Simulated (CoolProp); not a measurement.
A single-stage vapour-compression cycle with 1-butene: evaporating at 285.15 K (dew point), condensing at 340.15 K (bubble point), superheat 8 K, subcooling 2 K, compressor efficiency 0.85, no pressure losses. Each further row changes one setting.

Model: reference Helmholtz-energy equation of state, Lemmon 2005, in CoolProp. It is a short technical equation, of lower accuracy than the large ones.

```tsv
case	cooling COP	pressure ratio	discharge temperature (K)	refrigerating effect (kJ/kg)	volumetric capacity (kJ/m³)
as stated	3.44	4.57	351.7	260	1250
evaporating temperature 290.15 K	3.95	3.88	___	266	___
condensing temperature 335.15 K	___	___	___	273	1310
subcooling 7 K	3.61	4.57	351.7	273	1310
superheat 18 K	___	4.57	361.4	276	___
compressor efficiency 0.75	3.04	4.57	___	260	1250
```

Q: Complete the blanks.

A: 
- evaporating temperature 290.15 K, discharge temperature (K): 350.8
- evaporating temperature 290.15 K, volumetric capacity (kJ/m³): 1490
- condensing temperature 335.15 K, cooling COP: 3.91
- condensing temperature 335.15 K, pressure ratio: 4.07
- condensing temperature 335.15 K, discharge temperature (K): 346.8
- superheat 18 K, cooling COP: 3.50
- superheat 18 K, volumetric capacity (kJ/m³): 1270
- compressor efficiency 0.75, discharge temperature (K): 356.7
